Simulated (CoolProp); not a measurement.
The fluid at 293.15 K and 5.97 MPa (liquid) is heated at constant pressure to 376.7 K. The same conditions are run with several fluids, on thermodynamics alone (safety and materials aside).

Computed with CoolProp (reference Helmholtz-energy equation of state of each fluid (CHF3 (R23): Penoncello 2003; 1,2-dichloroethane: Thol 2015; ammonia: Gao 2020; R507A: Lemmon 2003; dimethyl carbonate: Zhou 2011)). Blends and air are pseudo-pure fits.

```
fluid               heat (kJ/kg)    final phase  final density (kg/m³)
------------------  ------------  -------------  ---------------------
CHF3 (R23)                     …  supercritical                    168
1,2-dichloroethane             …         liquid                      …
ammonia                     1190              …                      …
R507A                          …  supercritical                      …
dimethyl carbonate             …         liquid                    964
```

Q: Complete the blanks.

A: 
- CHF3 (R23), heat (kJ/kg): 190
- 1,2-dichloroethane, heat (kJ/kg): 111
- 1,2-dichloroethane, final density (kg/m³): 1130
- ammonia, final phase: gas
- ammonia, final density (kg/m³): 49.0
- R507A, heat (kJ/kg): 163
- R507A, final density (kg/m³): 421
- dimethyl carbonate, heat (kJ/kg): 158
